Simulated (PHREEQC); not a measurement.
Part of a PHREEQC output (ion-association model, phreeqc.dat) (species under 1e-09 mol/kgw left out):

```
Initial solution 1.

-----------------------------Solution composition------------------------------

	Elements           Molality       Moles

	F                 8.600e-03   8.600e-03
	Na                4.430e-02   4.430e-02
	S(6)              2.900e-01   2.900e-01
	Zn                2.700e-01   2.700e-01

----------------------------Description of solution----------------------------

                                       pH  =   3.250      Charge balance
                                       pe  =   4.000
    Specific Conductance (µS/cm,  25°C)  = 15442
                        Density (g/cm³)  =   1.04322
                               Volume (L)  =   1.00333
                        Activity of water  =   0.993
                 Ionic strength (mol/kgw)  =   5.555e-01
                       Mass of water (kg)  =   1.000e+00
                 Total alkalinity (eq/kg)  =  -4.300e-03
                       Temperature (°C)  =  25.00
                  Electrical balance (eq)  =   4.109e-09
 Percent error, 100*(Cat-|An|)/(Cat+|An|)  =   0.00
                               Iterations  =   7
                                  Total H  = 1.110167e+02
                                  Total O  = 5.666622e+01

----------------------------Distribution of species----------------------------

                                               Log       Log       Log    mole V
   Species          Molality    Activity  Molality  Activity     Gamma  cm³/mol

   H+              7.392e-04   5.625e-04    -3.131    -3.250    -0.119      0.00
   H2O             5.551e+01   9.930e-01     1.744    -0.003     0.000     18.07
F             8.600e-03
   F-              4.787e-03   2.988e-03    -2.320    -2.525    -0.205     -0.64
   HF              2.218e-03   2.520e-03    -2.654    -2.599     0.056     12.50
   ZnF+            1.473e-03   1.085e-03    -2.832    -2.965    -0.133     (0)
   NaF             4.395e-05   4.994e-05    -4.357    -4.302     0.056      7.26
   HF2-            3.923e-05   2.889e-05    -4.406    -4.539    -0.133     22.73
Na            4.430e-02
   Na+             4.053e-02   2.905e-02    -1.392    -1.537    -0.145     -0.59
   NaSO4-          3.727e-03   2.557e-03    -2.429    -2.592    -0.164     20.45
   NaF             4.395e-05   4.994e-05    -4.357    -4.302     0.056      7.26
S(6)          2.900e-01
   ZnSO4           9.312e-02   1.058e-01    -1.031    -0.975     0.056     21.71
   SO4-2           8.920e-02   1.756e-02    -1.050    -1.755    -0.706     17.21
   Zn(SO4)2-2      5.132e-02   1.510e-02    -1.290    -1.821    -0.531     -6.32
   NaSO4-          3.727e-03   2.557e-03    -2.429    -2.592    -0.164     20.45
   HSO4-           1.304e-03   9.603e-04    -2.885    -3.018    -0.133     40.90
Zn            2.700e-01
   Zn+2            1.241e-01   2.571e-02    -0.906    -1.590    -0.684    -24.17
   ZnSO4           9.312e-02   1.058e-01    -1.031    -0.975     0.056     21.71
   Zn(SO4)2-2      5.132e-02   1.510e-02    -1.290    -1.821    -0.531     -6.32
   ZnF+            1.473e-03   1.085e-03    -2.832    -2.965    -0.133     (0)
   ZnOH+           6.756e-08   4.976e-08    -7.170    -7.303    -0.133     (0)

------------------------------Saturation indices-------------------------------

  Phase               SI** log IAP   log K(298 K,   1 atm)

  H2(g)           -14.55    -17.65   -3.10  H2
  H2O(g)           -1.51     -0.00    1.50  H2O
  O2(g)           -54.19    -57.09   -2.89  O2
  Zn(OH)2(e)       -6.60      4.90   11.50  Zn(OH)2

**For a gas, SI = log10(fugacity). Fugacity = pressure * phi / 1 atm.
  For ideal gases, phi = 1.
```

Task: What share of the Zn does its main species hold, and what mean charge does dissolved Zn carry?

Result: Zn+2 holds 46 % of the Zn; over all its species the charge per Zn is 0.54.

No solid was allowed to form. Rows of some solids may be left out of the saturation table. The pe isn't typed and stays at its default of 4, so the indices of metals, sulfur and redox gases mean little. The printed conductance leaves out ions that have no diffusion coefficient in the database.
